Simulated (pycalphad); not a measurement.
An equivalent pycalphad script:

```python
from pycalphad import Database, equilibrium, calculate, variables as v
import numpy as np
db = Database('COST507.tdb')
comps = ['HF', 'C', 'VA']
phases = ['BCC_A2', 'FCC_A1', 'GRAPHITE', 'HCP_A3', 'LIQUID']
eq = equilibrium(db, comps, phases, {v.X('C'): 0.252, v.T: np.arange(3300, 499, -100), v.P: 101325, v.N: 1}, output=['HM', 'SM'])
```

All values are pycalphad results on the COST 507 light-alloy database (1999) (1 atm), not direct measurements. The data set is of 1999 and partly superseded. Amounts are mole fractions of atoms. Kinetics are ignored, which matters at the lower temperatures.

Results at three of the temperatures:

```
T = 2100.00 K, P = 101325 Pa, N = 1 mol of atoms
G = -189851 J/mol, H = -10302 J/mol, S = 85.50 J/(mol K)  (SER reference)
chemical potentials (J/mol): Hf -160951, C -275636
phase             fraction      x(Hf)       x(C)
FCC_A1              0.6357     0.6491     0.3509
HCP_A3              0.3643     0.9206     0.0794
```

```
T = 1800.00 K, P = 101325 Pa, N = 1 mol of atoms
G = -165005 J/mol, H = -20901 J/mol, S = 80.06 J/(mol K)  (SER reference)
chemical potentials (J/mol): Hf -129965, C -269013
phase             fraction      x(Hf)       x(C)
FCC_A1              0.6405     0.6419     0.3581
HCP_A3              0.3595     0.9370     0.0630
```

```
T = 900.00 K, P = 101325 Pa, N = 1 mol of atoms
G = -101784 J/mol, H = -48977 J/mol, S = 58.68 J/(mol K)  (SER reference)
chemical potentials (J/mol): Hf -50295, C -254616
phase             fraction      x(Hf)       x(C)
FCC_A1              0.6498     0.6264     0.3736
HCP_A3              0.3502     0.9736     0.0264
```

Changes of the phase set, refined by bisection:

| T (°C) | phases above | phases below |
|---|---|---|
| 2375.9 | fcc + liquid | fcc + hcp |

FCC_A1 is fcc; HCP_A3 is hcp. The fcc model also describes the rock-salt carbide or nitride (TiC, TiN, HfC).
